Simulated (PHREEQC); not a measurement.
PHREEQC input (ion-association model, phreeqc.dat):

```
SOLUTION 1
  temp 40
  units mmol/kgw
  pH 7 charge
END
USE solution 1
INCREMENTAL_REACTIONS true
KINETICS 1
  Quartz
    -formula SiO2
    -m0 0.011
    -parms 12 1
  -steps 625000 625000 625000 625000 625000 625000 625000 625000 625000 625000 625000 625000 625000 625000 625000 625000
  -cvode true
EQUILIBRIUM_PHASES 1
  CO2(g) -2.5 10
  O2(g) -0.68 10
SELECTED_OUTPUT 1
  -reset false
  -pH true
  -pe true
  -ionic_strength true
  -water true
  -kinetic_reactants Quartz
  -totals C Si C(-4) C(4)
  -molalities H+ H4SiO4 CO3-2 OH- O2 HCO3- CO2 (CO2)2 H3SiO4- H2SiO4-2
  -saturation_indices Quartz SiO2(a)
PRINT
  -reset false
END
```

Selected output (columns that matter, 16 of 16 rows; time (s) added in front):

```
time (s)	Si	m_H4SiO4	si_Quartz	si_SiO2(a)	dk_Quartz
625000	9.5393e-09	9.539e-09	-4.2504	-5.4261	-9.5393e-09
1.25e+06	1.9078e-08	1.9077e-08	-3.9494	-5.1251	-9.5388e-09
1.875e+06	2.8616e-08	2.8615e-08	-3.7733	-4.9491	-9.5383e-09
2.5e+06	3.8154e-08	3.8153e-08	-3.6484	-4.8241	-9.5377e-09
3.125e+06	4.7691e-08	4.7689e-08	-3.5515	-4.7272	-9.5372e-09
3.75e+06	5.7228e-08	5.7226e-08	-3.4723	-4.6481	-9.5366e-09
4.375e+06	6.6764e-08	6.6761e-08	-3.4054	-4.5811	-9.5361e-09
5e+06	7.63e-08	7.6297e-08	-3.3474	-4.5231	-9.5356e-09
5.625e+06	8.5835e-08	8.5831e-08	-3.2962	-4.472	-9.535e-09
6.25e+06	9.5369e-08	9.5365e-08	-3.2505	-4.4263	-9.5345e-09
6.875e+06	1.049e-07	1.049e-07	-3.2091	-4.3849	-9.5339e-09
7.5e+06	1.1444e-07	1.1443e-07	-3.1713	-4.3471	-9.5334e-09
8.125e+06	1.2397e-07	1.2396e-07	-3.1366	-4.3124	-9.5329e-09
8.75e+06	1.335e-07	1.335e-07	-3.1044	-4.2802	-9.5323e-09
9.375e+06	1.4303e-07	1.4303e-07	-3.0745	-4.2502	-9.5318e-09
1e+07	1.5256e-07	1.5256e-07	-3.0465	-4.2222	-9.5312e-09
```

At this temperature some constants are extrapolated from 25 °C, and those without enthalpy data are left unchanged.
